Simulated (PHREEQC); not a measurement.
Part of a PHREEQC output (ion-association model, phreeqc.dat) (species under 1e-09 mol/kgw left out):

```
Initial solution 1.

-----------------------------Solution composition------------------------------

	Elements           Molality       Moles

	F                 1.707e-03   1.707e-03
	Na                6.700e-06   6.700e-06
	P                 8.300e-04   8.300e-04
	Si                1.900e-05   1.900e-05

----------------------------Description of solution----------------------------

                                       pH  =   2.940      Charge balance
                                       pe  =   4.000
    Specific Conductance (µS/cm,  44°C)  = 667
                        Density (g/cm³)  =   0.99069
                               Volume (L)  =   1.00951
                        Activity of water  =   1.000
                 Ionic strength (mol/kgw)  =   1.201e-03
                       Mass of water (kg)  =   1.000e+00
                 Total alkalinity (eq/kg)  =  -2.530e-03
                       Temperature (°C)  =  44.00
                  Electrical balance (eq)  =  -1.778e-15
 Percent error, 100*(Cat-|An|)/(Cat+|An|)  =  -0.00
                               Iterations  =  10
                                  Total H  = 1.110167e+02
                                  Total O  = 5.550961e+01

----------------------------Distribution of species----------------------------

                                               Log       Log       Log    mole V
   Species          Molality    Activity  Molality  Activity     Gamma  cm³/mol

   H+              1.194e-03   1.149e-03    -2.923    -2.940    -0.017      0.00
   H2O             5.551e+01   9.999e-01     1.744    -0.000     0.000     18.19
F             1.707e-03
   HF              1.194e-03   1.195e-03    -2.923    -2.923     0.000     13.18
   F-              5.064e-04   4.863e-04    -3.296    -3.313    -0.018     -1.39
   HF2-            2.578e-06   2.476e-06    -5.589    -5.606    -0.017     22.57
   SiF6-2          1.490e-07   1.270e-07    -6.827    -6.896    -0.069     43.14
   NaF             1.800e-09   1.801e-09    -8.745    -8.745     0.000      7.82
Na            6.700e-06
   Na+             6.698e-06   6.435e-06    -5.174    -5.191    -0.017     -0.70
   NaF             1.800e-09   1.801e-09    -8.745    -8.745     0.000      7.82
P             8.300e-04
   H2PO4-          6.910e-04   6.641e-04    -3.161    -3.178    -0.017     32.71
   H3PO4           1.390e-04   1.390e-04    -3.857    -3.857     0.000     48.22
   HPO4-2          4.652e-08   3.967e-08    -7.332    -7.402    -0.069      5.83
Si            1.900e-05
   H4SiO4          1.885e-05   1.886e-05    -4.725    -4.725     0.000     50.81
   SiF6-2          1.490e-07   1.270e-07    -6.827    -6.896    -0.069     43.14

------------------------------Saturation indices-------------------------------

  Phase               SI** log IAP   log K(317 K,   1 atm)

  Chalcedony       -1.38     -4.72   -3.34  SiO2
  H2(g)           -13.97    -17.11   -3.13  H2
  H2O(g)           -1.05     -0.00    1.05  H2O
  O2(g)           -49.40    -52.40   -3.00  O2
  Quartz           -1.01     -4.72   -3.72  SiO2
  SiO2(a)          -2.16     -4.72   -2.56  SiO2

**For a gas, SI = log10(fugacity). Fugacity = pressure * phi / 1 atm.
  For ideal gases, phi = 1.
```

Question: What share of the P does its main species hold, and what mean charge does dissolved P carry?

Answer: H2PO4- holds 83 % of the P; over all its species the charge per P is -0.83.

No solid was allowed to form. At this temperature some constants are extrapolated from 25 °C, and those without enthalpy data are left unchanged. SiF6-2 is the database's only silicon fluoride. Rows of some solids may be left out of the saturation table. The pe isn't typed and stays at its default of 4, so the indices of metals, sulfur and redox gases mean little. Solids whose constants lack an enthalpy keep their 25 °C log K in the table.
